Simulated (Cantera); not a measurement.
Standard-state values (1 bar) from the NASA 1993 polynomials, evaluated with Cantera. Values are per mole of reaction as written; species without (g) are pure solids or liquids, kept so even where they would boil at 1 bar. ZrN: taken at fixed stoichiometry.

2 H(g) + ZrO2(g) + N(g) = H2O2(g) + ZrN

```tsv
T (K)	ΔH° (kJ)	ΔS° (J/K)	ΔG° (kJ)	log10 K
1398	-1132.8	-401.1	-572.0	21.37
1498	…	…	…	…
1598	-1131.6	-400.3	-491.9	16.08
1698	…	…	…	…
1798	…	…	…	…
1898	…	…	…	…
```

**Question.** Some entries are withheld; supply them.

**Answer.** 
- 1498, ΔH° (kJ): -1132.3
- 1498, ΔS° (J/K): -400.8
- 1498, ΔG° (kJ): -531.9
- 1498, log10 K: 18.55
- 1698, ΔH° (kJ): -1130.7
- 1698, ΔS° (J/K): -399.8
- 1698, ΔG° (kJ): -451.9
- 1698, log10 K: 13.90
- 1798, ΔH° (kJ): -1129.6
- 1798, ΔS° (J/K): -399.2
- 1798, ΔG° (kJ): -411.9
- 1798, log10 K: 11.97
- 1898, ΔH° (kJ): -1128.4
- 1898, ΔS° (J/K): -398.5
- 1898, ΔG° (kJ): -372.0
- 1898, log10 K: 10.24
